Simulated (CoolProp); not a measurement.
The fluid at 293.15 K and 0.242 MPa (stagnation) flows isentropically through a choked orifice. The same conditions are run with several fluids, on thermodynamics alone (safety and materials aside).

The numbers come from the reference Helmholtz-energy equation of state of each fluid (R1234yf: Lemmon 2022; fluorine: de Reuck 1990; CHF3 (R23): Penoncello 2003; R13: Platzer 1990; R507A: Lemmon 2003) in CoolProp. The equations of Platzer and Polt are older, rougher fits. Blends and air are pseudo-pure fits.

Question: Rank R1234yf, fluorine, CHF3 (R23), R13, R507A by throat to inlet pressure ratio, highest first.

Answer: R1234yf (0.592), R507A (0.585), R13 (0.576), CHF3 (R23) (0.563), fluorine (0.532)

```csv
fluid,mass flux (kg/(m² s)),throat temperature (K)
R1234yf,1060,279.4
fluorine,650,247.1
CHF3 (R23),849,265.5
R13,1020,272.6
R507A,987,276.9
```
